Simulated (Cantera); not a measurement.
What does this Cantera script print?

```python
import numpy as np
import cantera as ct

gas_names = """
    NO2 H2O2 NH3
""".split()
cond_names = """
    Zr(a) Zr(b) Zr(L) ZrO2(a) ZrO2(b) ZrO2(L)
""".split()


# ... load() reads the species with a 1 bar reference pressure and builds the phases ...
species = {s.name: s for s in load("nasa_gas.yaml", gas_names) + load("nasa_condensed.yaml", cond_names)}
# Each term lists the table entries of one substance; the one whose range holds T is used.
reactions = {
    '2 NO2(g) + 3 H2O2(g) + 5 Zr = 2 NH3(g) + 5 ZrO2':
        [(-2, ['NO2']), (-3, ['H2O2']), (-5, ['Zr(a)', 'Zr(b)', 'Zr(L)']), (2, ['NH3']), (5, ['ZrO2(a)', 'ZrO2(b)', 'ZrO2(L)'])],
}


def pick(names, T):
    return next(species[n] for n in names if species[n].thermo.min_temp <= T <= species[n].thermo.max_temp)


results = []
for label, terms in reactions.items():
    print(label)
    print("     T/K   dH/kJ  dS/(J/K)   dG/kJ   log10 K")
    for T in [975, 1000, 1025, 1050, 1075, 1100]:
        used = [(nu, pick(names, T)) for nu, names in terms]
        dH = sum(nu * s.thermo.h(T) for nu, s in used) / 1e6
        dS = sum(nu * s.thermo.s(T) for nu, s in used) / 1e3
        dG = dH - T * dS / 1e3
        logK = -dG * 1e6 / (ct.gas_constant * T * np.log(10))
        results.append((label, T, dH, dS, dG, logK, [s.name for _, s in used]))
        print(f"{T:8g} {dH:8.1f} {dS:8.1f} {dG:8.1f} {logK:8.2f}")
```

Result:

```
2 NO2(g) + 3 H2O2(g) + 5 Zr = 2 NH3(g) + 5 ZrO2
     T/K   dH/kJ  dS/(J/K)   dG/kJ   log10 K
     975  -5206.5   -685.7  -4537.9   243.11
    1000  -5205.4   -684.6  -4520.8   236.14
    1025  -5204.4   -683.6  -4503.7   229.51
    1050  -5203.3   -682.6  -4486.6   223.19
    1075  -5202.3   -681.6  -4469.6   217.17
    1100  -5201.3   -680.7  -4452.5   211.43
```

Source: NASA polynomial tables (part measured, part estimated), evaluated in Cantera. Condensed species are held in their standard states even where they would react or evaporate.
